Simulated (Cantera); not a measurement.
Cantera run:

```python
import numpy as np
import cantera as ct

gas_names = """
    H HO2 H2 H2O H2O2 O OH O2 O3 Si SiH SiH2 SiH3 SiH4 SiO SiO2 Si2 Si3
""".split()
cond_names = """
    H2O(s) H2O(L) Si(cr) Si(L) SiO2(Lqz) SiO2(hqz) SiO2(L)
""".split()


# ... load() reads the species with a 1 bar reference pressure and builds the phases ...
atoms = {
    'Si2H6': {'Si': 2, 'H': 6},
    'O3': {'O': 3},
}
top_T = {}  # K; cautious upper limits of use, not melting points


# ... equilibrate(T, P, feed) seeds the gas with the atoms and calls Mixture.equilibrate('TP', solver="vcs", rtol=1e-11, max_steps=5000) ...
results = []
feed = {'Si2H6': 1, 'O3': 0.41}  # mol
for P in [5, 15, 45, 140, 410, 1200, 3700, 11000, 33000, 100000]:
    for T in [1425, 1475, 1525, 1575, 1625, 1675, 1725, 1775, 1825, 1875]:
        mix = equilibrate(T, P, feed)
        results.append((T, P, feed, dict(zip(mix.species_names, mix.species_moles))))

for T, P, feed, n in results:
    print(f"{T:7g} {P:10.4g}  " + (" + ".join(c for c in cond_names if n.get(c, 0) > 1e-12) or "gas only"))
```

Output:

```
   1425          5  Si(cr)
   1475          5  Si(cr)
   1525          5  Si(cr)
   1575          5  Si(cr)
   1625          5  Si(cr)
   1675          5  Si(cr)
   1725          5  Si(L)
   1775          5  Si(L)
   1825          5  Si(L)
   1875          5  gas only
   1425         15  Si(cr)
   1475         15  Si(cr)
   1525         15  Si(cr)
   1575         15  Si(cr)
   1625         15  Si(cr)
   1675         15  Si(cr)
   1725         15  Si(L)
   1775         15  Si(L)
   1825         15  Si(L)
   1875         15  Si(L)
   1425         45  Si(cr) + SiO2(hqz)
   1475         45  Si(cr)
   1525         45  Si(cr)
   1575         45  Si(cr)
   1625         45  Si(cr)
   1675         45  Si(cr)
   1725         45  Si(L)
   1775         45  Si(L)
   1825         45  Si(L)
   1875         45  Si(L)
   1425        140  Si(cr) + SiO2(hqz)
   1475        140  Si(cr) + SiO2(hqz)
   1525        140  Si(cr)
   1575        140  Si(cr)
   1625        140  Si(cr)
   1675        140  Si(cr)
   1725        140  Si(L)
   1775        140  Si(L)
   1825        140  Si(L)
   1875        140  Si(L)
   1425        410  Si(cr) + SiO2(hqz)
   1475        410  Si(cr) + SiO2(hqz)
   1525        410  Si(cr) + SiO2(hqz)
   1575        410  Si(cr)
   1625        410  Si(cr)
   1675        410  Si(cr)
   1725        410  Si(L)
   1775        410  Si(L)
   1825        410  Si(L)
   1875        410  Si(L)
   1425       1200  Si(cr) + SiO2(hqz)
   1475       1200  Si(cr) + SiO2(hqz)
   1525       1200  Si(cr) + SiO2(hqz)
   1575       1200  Si(cr) + SiO2(hqz)
   1625       1200  Si(cr)
   1675       1200  Si(cr)
   1725       1200  Si(L)
   1775       1200  Si(L)
   1825       1200  Si(L)
   1875       1200  Si(L)
   1425       3700  Si(cr) + SiO2(hqz)
   1475       3700  Si(cr) + SiO2(hqz)
   1525       3700  Si(cr) + SiO2(hqz)
   1575       3700  Si(cr) + SiO2(hqz)
   1625       3700  Si(cr) + SiO2(hqz)
   1675       3700  Si(cr) + SiO2(hqz)
   1725       3700  Si(L)
   1775       3700  Si(L)
   1825       3700  Si(L)
   1875       3700  Si(L)
   1425    1.1e+04  Si(cr) + SiO2(hqz)
   1475    1.1e+04  Si(cr) + SiO2(hqz)
   1525    1.1e+04  Si(cr) + SiO2(hqz)
   1575    1.1e+04  Si(cr) + SiO2(hqz)
   1625    1.1e+04  Si(cr) + SiO2(hqz)
   1675    1.1e+04  Si(cr) + SiO2(hqz)
   1725    1.1e+04  Si(L) + SiO2(L)
   1775    1.1e+04  Si(L) + SiO2(L)
   1825    1.1e+04  Si(L)
   1875    1.1e+04  Si(L)
   1425    3.3e+04  Si(cr) + SiO2(hqz)
   1475    3.3e+04  Si(cr) + SiO2(hqz)
   1525    3.3e+04  Si(cr) + SiO2(hqz)
   1575    3.3e+04  Si(cr) + SiO2(hqz)
   1625    3.3e+04  Si(cr) + SiO2(hqz)
   1675    3.3e+04  Si(cr) + SiO2(hqz)
   1725    3.3e+04  Si(L) + SiO2(L)
   1775    3.3e+04  Si(L) + SiO2(L)
   1825    3.3e+04  Si(L) + SiO2(L)
   1875    3.3e+04  Si(L) + SiO2(L)
   1425      1e+05  Si(cr) + SiO2(hqz)
   1475      1e+05  Si(cr) + SiO2(hqz)
   1525      1e+05  Si(cr) + SiO2(hqz)
   1575      1e+05  Si(cr) + SiO2(hqz)
   1625      1e+05  Si(cr) + SiO2(hqz)
   1675      1e+05  Si(cr) + SiO2(hqz)
   1725      1e+05  Si(L) + SiO2(L)
   1775      1e+05  Si(L) + SiO2(L)
   1825      1e+05  Si(L) + SiO2(L)
   1875      1e+05  Si(L) + SiO2(L)
```

Cantera equilibrium calculation (NASA polynomials, part measured and part estimated; ideal gas, pure solids and liquids). The feed counts by its element totals alone. Each liquid is taken as pure. Mutual solubility and eutectic melting of coexisting phases are not modelled. The tables hold silica as quartz up to 1696 K and as liquid above; real silica turns to tridymite and cristobalite and melts near 1996 K.
